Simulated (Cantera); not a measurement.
Input (Python, Cantera) and output of one run.

```python
import numpy as np
import cantera as ct

gas_names = """
    CL CLO CL2 H HCL HOCL HO2 H2 H2O H2O2 O OH O2 O3 Si SiCL SiCL2 SiCL3 SiCL4 SiH SiHCL3 SiH2 SiH2CL2
    SiH3 SiH3CL SiH4 SiO SiO2 Si2 Si3
""".split()
cond_names = """
    H2O(s) H2O(L) Si(cr) Si(L) SiO2(Lqz) SiO2(hqz) SiO2(L)
""".split()


# ... load() reads the species with a 1 bar reference pressure and builds the phases ...
atoms = {
    'SiCl4': {'Si': 1, 'CL': 4},
    'H2O': {'H': 2, 'O': 1},
    'H2': {'H': 2},
}
top_T = {}  # K; cautious upper limits of use, not melting points


# ... equilibrate(T, P, feed) seeds the gas with the atoms and calls Mixture.equilibrate('TP', solver="vcs", rtol=1e-11, max_steps=5000) ...
results = []
P = 1333.22  # Pa
for T in [773, 873, 973, 1073, 1173, 1273, 1373, 1473, 1573, 1673, 1773, 1873, 1973]:
    for m in [0.15, 0.25, 0.42, 0.7, 1.2, 2, 3.3, 5.5]:
        feed = {'SiCl4': 1, 'H2O': m, 'H2': 12}  # mol
        mix = equilibrate(T, P, feed)
        results.append((T, P, feed, dict(zip(mix.species_names, mix.species_moles))))

for T, P, feed, n in results:
    print(f"{T:7g} {feed['H2O']:10.4g}  " + (" + ".join(c for c in cond_names if n.get(c, 0) > 1e-12) or "gas only"))
```

Result:

```
    773       0.15  SiO2(Lqz)
    773       0.25  SiO2(Lqz)
    773       0.42  SiO2(Lqz)
    773        0.7  SiO2(Lqz)
    773        1.2  SiO2(Lqz)
    773          2  SiO2(Lqz)
    773        3.3  SiO2(Lqz)
    773        5.5  SiO2(Lqz)
    873       0.15  SiO2(hqz)
    873       0.25  SiO2(hqz)
    873       0.42  SiO2(hqz)
    873        0.7  SiO2(hqz)
    873        1.2  SiO2(hqz)
    873          2  SiO2(hqz)
    873        3.3  SiO2(hqz)
    873        5.5  SiO2(hqz)
    973       0.15  SiO2(hqz)
    973       0.25  SiO2(hqz)
    973       0.42  SiO2(hqz)
    973        0.7  SiO2(hqz)
    973        1.2  SiO2(hqz)
    973          2  SiO2(hqz)
    973        3.3  SiO2(hqz)
    973        5.5  SiO2(hqz)
   1073       0.15  Si(cr) + SiO2(hqz)
   1073       0.25  SiO2(hqz)
   1073       0.42  SiO2(hqz)
   1073        0.7  SiO2(hqz)
   1073        1.2  SiO2(hqz)
   1073          2  SiO2(hqz)
   1073        3.3  SiO2(hqz)
   1073        5.5  SiO2(hqz)
   1173       0.15  Si(cr) + SiO2(hqz)
   1173       0.25  SiO2(hqz)
   1173       0.42  SiO2(hqz)
   1173        0.7  SiO2(hqz)
   1173        1.2  SiO2(hqz)
   1173          2  SiO2(hqz)
   1173        3.3  SiO2(hqz)
   1173        5.5  SiO2(hqz)
   1273       0.15  SiO2(hqz)
   1273       0.25  SiO2(hqz)
   1273       0.42  SiO2(hqz)
   1273        0.7  SiO2(hqz)
   1273        1.2  SiO2(hqz)
   1273          2  SiO2(hqz)
   1273        3.3  SiO2(hqz)
   1273        5.5  SiO2(hqz)
   1373       0.15  SiO2(hqz)
   1373       0.25  SiO2(hqz)
   1373       0.42  SiO2(hqz)
   1373        0.7  SiO2(hqz)
   1373        1.2  SiO2(hqz)
   1373          2  SiO2(hqz)
   1373        3.3  SiO2(hqz)
   1373        5.5  SiO2(hqz)
   1473       0.15  gas only
   1473       0.25  SiO2(hqz)
   1473       0.42  SiO2(hqz)
   1473        0.7  SiO2(hqz)
   1473        1.2  SiO2(hqz)
   1473          2  SiO2(hqz)
   1473        3.3  SiO2(hqz)
   1473        5.5  SiO2(hqz)
   1573       0.15  gas only
   1573       0.25  gas only
   1573       0.42  gas only
   1573        0.7  SiO2(hqz)
   1573        1.2  SiO2(hqz)
   1573          2  SiO2(hqz)
   1573        3.3  SiO2(hqz)
   1573        5.5  SiO2(hqz)
   1673       0.15  gas only
   1673       0.25  gas only
   1673       0.42  gas only
   1673        0.7  gas only
   1673        1.2  SiO2(hqz)
   1673          2  SiO2(hqz)
   1673        3.3  SiO2(hqz)
   1673        5.5  SiO2(hqz)
   1773       0.15  gas only
   1773       0.25  gas only
   1773       0.42  gas only
   1773        0.7  gas only
   1773        1.2  SiO2(L)
   1773          2  SiO2(L)
   1773        3.3  SiO2(L)
   1773        5.5  SiO2(L)
   1873       0.15  gas only
   1873       0.25  gas only
   1873       0.42  gas only
   1873        0.7  gas only
   1873        1.2  SiO2(L)
   1873          2  SiO2(L)
   1873        3.3  SiO2(L)
   1873        5.5  SiO2(L)
   1973       0.15  gas only
   1973       0.25  gas only
   1973       0.42  gas only
   1973        0.7  gas only
   1973        1.2  gas only
   1973          2  SiO2(L)
   1973        3.3  SiO2(L)
   1973        5.5  SiO2(L)
```

Equilibrium computed with Cantera from the NASA thermochemical tables; the gas is ideal and each condensed phase is pure. Mutual solubility and eutectic melting of coexisting phases are not modelled. The tables' values for SiCl3 are old estimates. The tables hold silica as quartz up to 1696 K and as liquid above; real silica turns to tridymite and cristobalite and melts near 1996 K.
